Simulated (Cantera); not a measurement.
Cantera run:

```python
import numpy as np
import cantera as ct

gas_names = """
    AL ALC ALN ALO ALO2 AL2 AL2O AL2O2 C CN CO CO2 C2 CCN CNC C2N2 C2O C3 C3O2 C4 C4N2 C5 N NCO NO NO2
    NO3 N2 N2O O O2 O3
""".split()
cond_names = """
    AL(cr) AL(L) ALN(s) AL2O3(a) AL2O3(L) C(gr)
""".split()


# ... load() reads the species with a 1 bar reference pressure and builds the phases ...
atoms = {
    'Al': {'AL': 1},
    'CO': {'C': 1, 'O': 1},
    'N2': {'N': 2},
}
top_T = {'ALN(s)': 2750, 'C(gr)': 4500}  # K; cautious upper limits of use, not melting points


# ... equilibrate(T, P, feed) seeds the gas with the atoms and calls Mixture.equilibrate('TP', solver="gibbs", rtol=1e-10, max_steps=50000) ...
results = []
P = 37000  # Pa
for T in [1498, 1548, 1598, 1648, 1698, 1748, 1798, 1848, 1898, 1948, 1998]:
    for m in [1.1, 1.5, 2, 2.8, 3.9, 5.4, 7.5, 10, 14]:
        feed = {'Al': 1, 'CO': 19, 'N2': m}  # mol
        mix = equilibrate(T, P, feed)
        results.append((T, P, feed, dict(zip(mix.species_names, mix.species_moles))))

for T, P, feed, n in results:
    print(f"{T:7g} {feed['N2']:10.4g}  " + (" + ".join(c for c in cond_names if n.get(c, 0) > 1e-12) or "gas only"))
```

It prints:

```
   1498        1.1  AL2O3(a) + C(gr)
   1498        1.5  AL2O3(a) + C(gr)
   1498          2  AL2O3(a) + C(gr)
   1498        2.8  AL2O3(a) + C(gr)
   1498        3.9  AL2O3(a) + C(gr)
   1498        5.4  AL2O3(a) + C(gr)
   1498        7.5  AL2O3(a) + C(gr)
   1498         10  AL2O3(a) + C(gr)
   1498         14  AL2O3(a) + C(gr)
   1548        1.1  AL2O3(a) + C(gr)
   1548        1.5  AL2O3(a) + C(gr)
   1548          2  AL2O3(a) + C(gr)
   1548        2.8  AL2O3(a) + C(gr)
   1548        3.9  AL2O3(a) + C(gr)
   1548        5.4  AL2O3(a) + C(gr)
   1548        7.5  AL2O3(a) + C(gr)
   1548         10  AL2O3(a) + C(gr)
   1548         14  AL2O3(a) + C(gr)
   1598        1.1  AL2O3(a) + C(gr)
   1598        1.5  AL2O3(a) + C(gr)
   1598          2  AL2O3(a) + C(gr)
   1598        2.8  AL2O3(a) + C(gr)
   1598        3.9  AL2O3(a) + C(gr)
   1598        5.4  AL2O3(a) + C(gr)
   1598        7.5  AL2O3(a) + C(gr)
   1598         10  AL2O3(a) + C(gr)
   1598         14  AL2O3(a) + C(gr)
   1648        1.1  AL2O3(a) + C(gr)
   1648        1.5  AL2O3(a) + C(gr)
   1648          2  AL2O3(a) + C(gr)
   1648        2.8  AL2O3(a) + C(gr)
   1648        3.9  AL2O3(a) + C(gr)
   1648        5.4  AL2O3(a) + C(gr)
   1648        7.5  AL2O3(a) + C(gr)
   1648         10  AL2O3(a) + C(gr)
   1648         14  AL2O3(a) + C(gr)
   1698        1.1  AL2O3(a) + C(gr)
   1698        1.5  AL2O3(a) + C(gr)
   1698          2  AL2O3(a) + C(gr)
   1698        2.8  AL2O3(a) + C(gr)
   1698        3.9  AL2O3(a) + C(gr)
   1698        5.4  AL2O3(a) + C(gr)
   1698        7.5  AL2O3(a) + C(gr)
   1698         10  AL2O3(a) + C(gr)
   1698         14  AL2O3(a) + C(gr)
   1748        1.1  AL2O3(a) + C(gr)
   1748        1.5  AL2O3(a) + C(gr)
   1748          2  AL2O3(a) + C(gr)
   1748        2.8  AL2O3(a) + C(gr)
   1748        3.9  AL2O3(a) + C(gr)
   1748        5.4  AL2O3(a) + C(gr)
   1748        7.5  AL2O3(a) + C(gr)
   1748         10  AL2O3(a) + C(gr)
   1748         14  AL2O3(a) + C(gr)
   1798        1.1  AL2O3(a) + C(gr)
   1798        1.5  AL2O3(a) + C(gr)
   1798          2  AL2O3(a) + C(gr)
   1798        2.8  AL2O3(a) + C(gr)
   1798        3.9  AL2O3(a) + C(gr)
   1798        5.4  AL2O3(a) + C(gr)
   1798        7.5  AL2O3(a) + C(gr)
   1798         10  AL2O3(a) + C(gr)
   1798         14  AL2O3(a) + C(gr)
   1848        1.1  AL2O3(a) + C(gr)
   1848        1.5  AL2O3(a) + C(gr)
   1848          2  AL2O3(a) + C(gr)
   1848        2.8  AL2O3(a) + C(gr)
   1848        3.9  AL2O3(a) + C(gr)
   1848        5.4  AL2O3(a) + C(gr)
   1848        7.5  AL2O3(a) + C(gr)
   1848         10  AL2O3(a) + C(gr)
   1848         14  ALN(s) + C(gr)
   1898        1.1  AL2O3(a) + C(gr)
   1898        1.5  AL2O3(a) + C(gr)
   1898          2  AL2O3(a) + C(gr)
   1898        2.8  AL2O3(a) + C(gr)
   1898        3.9  AL2O3(a) + C(gr)
   1898        5.4  ALN(s) + AL2O3(a) + C(gr)
   1898        7.5  ALN(s) + C(gr)
   1898         10  ALN(s) + C(gr)
   1898         14  ALN(s) + C(gr)
   1948        1.1  AL2O3(a) + C(gr)
   1948        1.5  AL2O3(a) + C(gr)
   1948          2  AL2O3(a) + C(gr)
   1948        2.8  ALN(s) + AL2O3(a) + C(gr)
   1948        3.9  ALN(s) + C(gr)
   1948        5.4  ALN(s) + C(gr)
   1948        7.5  ALN(s) + C(gr)
   1948         10  ALN(s) + C(gr)
   1948         14  ALN(s) + C(gr)
   1998        1.1  ALN(s) + AL2O3(a) + C(gr)
   1998        1.5  ALN(s) + AL2O3(a) + C(gr)
   1998          2  ALN(s) + C(gr)
   1998        2.8  ALN(s) + C(gr)
   1998        3.9  ALN(s) + C(gr)
   1998        5.4  ALN(s) + C(gr)
   1998        7.5  ALN(s) + C(gr)
   1998         10  ALN(s) + C(gr)
   1998         14  ALN(s) + C(gr)
```

Cantera equilibrium calculation (NASA polynomials, part measured and part estimated; ideal gas, pure solids and liquids). Mutual solubility and eutectic melting of coexisting phases are not modelled. Condensed phases not in the tables: aluminium oxynitride.
